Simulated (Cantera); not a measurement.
Feed: 1 mol HF, 0.19 mol SO₂, at 68.0 bar.

Equilibrium computed with Cantera from the NASA thermochemical tables; the gas is ideal and each condensed phase is pure. Candidate condensed phases: H₂O, H₂SO₄, S; 43 gas species. The ideal-gas law is rough above about 30 bar. The tables' values for SOF₂, S₂F₂ (SSF₂) are old estimates; treat these amounts as uncertain. Rates play no part. All values below are at 1023 K.

Base state: HF 0.838, SO₂ 0.160, H₂F₂ 0.00174, H₂O 7.29e-5, SO₂F₂ 3.58e-5, SOF₂ 2.67e-5, S₂F₂ (SSF₂) 1.04e-5 (mole fractions); condensed: gas only.

### Question
What changes in the equilibrium state with this change: pressure from 68.0 bar to 1.60 bar?

### Answer
```json
[
 {"species": "HF", "before": "0.838", "after": "0.840"},
 {"species": "SO₂", "before": "0.160", "after": "0.160"},
 {"species": "H₂F₂", "before": "0.00174", "after": "4.11e-5"},
 {"species": "S₂F₂ (SSF₂)", "before": "1.04e-5", "after": "4.42e-7"},
 {"species": "SO₂F₂", "before": "3.58e-5", "after": "3.28e-6"},
 {"species": "H₂O", "before": "7.29e-5", "after": "8.91e-6"}
]
```
